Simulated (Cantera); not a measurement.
Input (Python, Cantera) and output of one run.

```python
import numpy as np
import cantera as ct

gas_names = """
    NO2 N NO N2O Mg
""".split()
cond_names = """
    Mg(cr) Mg(L) MgO(s) MgO(L)
""".split()


# ... load() reads the species with a 1 bar reference pressure and builds the phases ...
species = {s.name: s for s in load("nasa_gas.yaml", gas_names) + load("nasa_condensed.yaml", cond_names)}
# Each term lists the table entries of one substance; the one whose range holds T is used.
reactions = {
    '2 Mg + NO2(g) = N(g) + 2 MgO':
        [(-2, ['Mg(cr)', 'Mg(L)']), (-1, ['NO2']), (1, ['N']), (2, ['MgO(s)', 'MgO(L)'])],
    'Mg + NO2(g) = MgO + NO(g)':
        [(-1, ['Mg(cr)', 'Mg(L)']), (-1, ['NO2']), (1, ['MgO(s)', 'MgO(L)']), (1, ['NO'])],
    'N2O(g) + MgO = 2 NO(g) + Mg(g)':
        [(-1, ['N2O']), (-1, ['MgO(s)', 'MgO(L)']), (2, ['NO']), (1, ['Mg'])],
}


def pick(names, T):
    return next(species[n] for n in names if species[n].thermo.min_temp <= T <= species[n].thermo.max_temp)


results = []
for label, terms in reactions.items():
    print(label)
    print("     T/K   dH/kJ  dS/(J/K)   dG/kJ   log10 K")
    for T in [948, 1048, 1148, 1248, 1348, 1448, 1548, 1648]:
        used = [(nu, pick(names, T)) for nu, names in terms]
        dH = sum(nu * s.thermo.h(T) for nu, s in used) / 1e6
        dS = sum(nu * s.thermo.s(T) for nu, s in used) / 1e3
        dG = dH - T * dS / 1e3
        logK = -dG * 1e6 / (ct.gas_constant * T * np.log(10))
        results.append((label, T, dH, dS, dG, logK, [s.name for _, s in used]))
        print(f"{T:8g} {dH:8.1f} {dS:8.1f} {dG:8.1f} {logK:8.2f}")
```

Output:

```
2 Mg + NO2(g) = N(g) + 2 MgO
     T/K   dH/kJ  dS/(J/K)   dG/kJ   log10 K
     948   -773.9   -103.3   -675.9    37.24
    1048   -773.7   -103.2   -665.6    33.17
    1148   -773.5   -103.0   -655.3    29.82
    1248   -773.3   -102.8   -645.0    27.00
    1348   -773.0   -102.6   -634.7    24.60
    1448   -772.7   -102.4   -624.5    22.53
    1548   -772.4   -102.1   -614.3    20.73
    1648   -772.0   -101.9   -604.1    19.15
Mg + NO2(g) = MgO + NO(g)
     T/K   dH/kJ  dS/(J/K)   dG/kJ   log10 K
     948   -550.4    -39.5   -512.9    28.26
    1048   -550.6    -39.7   -509.0    25.37
    1148   -550.8    -39.9   -505.0    22.98
    1248   -550.9    -40.0   -501.0    20.97
    1348   -551.1    -40.1   -497.0    19.26
    1448   -551.2    -40.2   -493.0    17.78
    1548   -551.3    -40.3   -488.9    16.50
    1648   -551.4    -40.4   -484.9    15.37
N2O(g) + MgO = 2 NO(g) + Mg(g)
     T/K   dH/kJ  dS/(J/K)   dG/kJ   log10 K
     948    842.0    312.6    545.7   -30.07
    1048    840.3    310.8    514.6   -25.65
    1148    838.5    309.1    483.6   -22.00
    1248    836.6    307.5    452.7   -18.95
    1348    834.6    306.1    422.1   -16.35
    1448    832.6    304.6    391.5   -14.12
    1548    830.6    303.3    361.1   -12.19
    1648    828.5    302.0    330.9   -10.49
```

Source: NASA polynomial tables (part measured, part estimated), evaluated in Cantera. Condensed species are held in their standard states even where they would react or evaporate.
